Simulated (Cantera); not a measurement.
# Dilute partial oxidation

An isothermal, constant-pressure homogeneous reactor starts with 0.345 % C₂H₆, 0.987 % O₂, 98.7 % N₂, at 950 K and 2250 Torr.

Cantera simulation using GRI-Mech 3.0 (53 species, 325 reactions); the numbers are that mechanism's predictions, not measurements. Below about 1000 K GRI-Mech 3.0 lacks low-temperature oxidation paths.

```json
[
 {"t (s)": "0.000100", "x C₂H₆": "0.00345", "x O₂": "0.00987", "x HO₂": "1.31e-12", "x H₂O₂": "<1e-12", "x NO": "<1e-12", "x H": "<1e-12"},
 {"t (s)": "0.000422", "x C₂H₆": "0.00345", "x O₂": "0.00987", "x HO₂": "3.02e-11", "x H₂O₂": "<1e-12", "x NO": "<1e-12", "x H": "<1e-12"},
 {"t (s)": "0.00178", "x C₂H₆": "0.00345", "x O₂": "0.00987", "x HO₂": "4.73e-10", "x H₂O₂": "<1e-12", "x NO": "<1e-12", "x H": "<1e-12"},
 {"t (s)": "0.00750", "x C₂H₆": "0.00345", "x O₂": "0.00987", "x HO₂": "4.45e-9", "x H₂O₂": "1.35e-12", "x NO": "<1e-12", "x H": "<1e-12"},
 {"t (s)": "0.0316", "x C₂H₆": "0.00345", "x O₂": "0.00987", "x HO₂": "2.37e-8", "x H₂O₂": "1.28e-10", "x NO": "<1e-12", "x H": "<1e-12"},
 {"t (s)": "0.133", "x C₂H₆": "0.00345", "x O₂": "0.00987", "x HO₂": "1.00e-7", "x H₂O₂": "3.87e-9", "x NO": "<1e-12", "x H": "2.47e-12"},
 {"t (s)": "0.562", "x C₂H₆": "0.00345", "x O₂": "0.00987", "x HO₂": "3.85e-7", "x H₂O₂": "6.48e-8", "x NO": "<1e-12", "x H": "1.18e-11"},
 {"t (s)": "2.37", "x C₂H₆": "0.00321", "x O₂": "0.00975", "x HO₂": "2.25e-6", "x H₂O₂": "2.26e-6", "x NO": "<1e-12", "x H": "2.64e-10"},
 {"t (s)": "10.0", "x C₂H₆": "1.92e-7", "x O₂": "0.000183", "x HO₂": "1.77e-7", "x H₂O₂": "1.52e-8", "x NO": "1.20e-11", "x H": "2.07e-8"}
]
```
x: mole fraction; the columns are a selection and need not sum to one.

Equilibrium at this temperature and pressure: C₂H₆ <1e-12, O₂ <1e-12, HO₂ <1e-12, H₂O₂ <1e-12, NO <1e-12, H 1.80e-11 (gas phase only).
